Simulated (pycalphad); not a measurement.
An equivalent pycalphad script:

```python
from pycalphad import Database, equilibrium, calculate, variables as v
import numpy as np
db = Database('COST507.tdb')
comps = ['AL', 'SI', 'C', 'VA']
phases = ['AL4C3', 'AL4SIC4', 'AL8SIC7', 'CSI', 'DIAMOND_A4', 'FCC_A1', 'GRAPHITE', 'LIQUID']
eq = equilibrium(db, comps, phases, {v.X('SI'): 0.076, v.X('C'): 0.0624, v.T: np.arange(1850, 499, -75), v.P: 101325, v.N: 1}, output=['HM', 'SM'])
```

All values are pycalphad results on the COST 507 light-alloy database (1999) (1 atm), not direct measurements. These are 1990s assessments: newer ones move some temperatures and phases. Phase fractions are per mole of atoms.

Results at three of the temperatures:

```
T = 1625.00 K, P = 101325 Pa, N = 1 mol of atoms
G = -94291 J/mol, H = 45286 J/mol, S = 85.89 J/(mol K)  (SER reference)
chemical potentials (J/mol): Al -95217, Si -106449, C -66688
phase             fraction      x(Al)      x(Si)       x(C)
LIQUID              0.8554     0.9114     0.0881   0.000501
AL4C3               0.1446     0.5669     0.0045     0.4286
```

```
T = 1400.00 K, P = 101325 Pa, N = 1 mol of atoms
G = -75498 J/mol, H = 37865 J/mol, S = 80.97 J/(mol K)  (SER reference)
chemical potentials (J/mol): Al -75384, Si -83491, C -67340
phase             fraction      x(Al)      x(Si)       x(C)
LIQUID              0.8574     0.9217     0.0782   2.55e-05
AL8SIC7             0.1426     0.5000     0.0625     0.4375
```

```
T = 1250.00 K, P = 101325 Pa, N = 1 mol of atoms
G = -63609 J/mol, H = 33255 J/mol, S = 77.49 J/(mol K)  (SER reference)
chemical potentials (J/mol): Al -62903, Si -67536, C -68574
phase             fraction      x(Al)      x(Si)       x(C)
LIQUID              0.8574     0.9218     0.0782   1.83e-06
AL8SIC7             0.1426     0.5000     0.0625     0.4375
```

Changes of the phase set, refined by bisection:

```tsv
T (K)	phases above	phases below
1505.7	AL4C3 + liquid	AL4C3 + AL8SIC7 + liquid
1450.3	AL4C3 + AL8SIC7 + liquid	AL8SIC7 + liquid
882.0	AL8SIC7 + liquid	AL8SIC7 + fcc + liquid
877.7	AL8SIC7 + fcc + liquid	AL4SIC4 + fcc + liquid
850.1	AL4SIC4 + fcc + liquid	AL4SIC4 + diamond (Si) + fcc
698 ± 1	AL4SIC4 + diamond (Si) + fcc	AL8SIC7 + diamond (Si) + fcc
```

Database names, with the compositions (at.%) that they take in these runs: AL4C3: Al 57 C 43; AL8SIC7: Al 50 C 44 Si 6; AL4SIC4: Al 44 C 44 Si 11.
